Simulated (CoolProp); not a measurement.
The fluid at 207.25 K and 0.158 MPa flows at 1.3 m/s in a round tube of 100 mm bore and 15 µm roughness, fully developed (64/Re and Nu = 3.66 if laminar; Colebrook and Gnielinski if turbulent). The same conditions are run with several fluids, on thermodynamics alone (safety and materials aside).

Model: reference Helmholtz-energy equation of state of each fluid (C3F8 (R218): Lemmon 2006; R152A: Outcalt 1996; R11: Jacobsen 1992; R1234yf: Lemmon 2022; R407C: Lemmon 2003), in CoolProp. Blends and air are pseudo-pure fits.

```tsv
fluid	Reynolds number	Darcy friction factor	pressure drop (Pa/m)	heat-transfer coefficient (W/(m² K))	mass flow (kg/h)
C3F8 (R218)	303000	0.0158	230	1340	(withheld)
R152A	258000	(withheld)	150	1950	40200
R11	142000	0.0177	250	(withheld)	61600
R1234yf	351000	0.0156	179	1700	50000
R407C	391000	0.0154	188	2270	53200
```

Complete the blanks.


- C3F8 (R218), mass flow (kg/h): 63300
- R152A, Darcy friction factor: 0.0162
- R11, heat-transfer coefficient (W/(m² K)): 1170

Transport values come from each fluid's own correlations; those of C3F8 (R218), R152A, R11, R1234yf are estimates that may be off by 10 % or more.
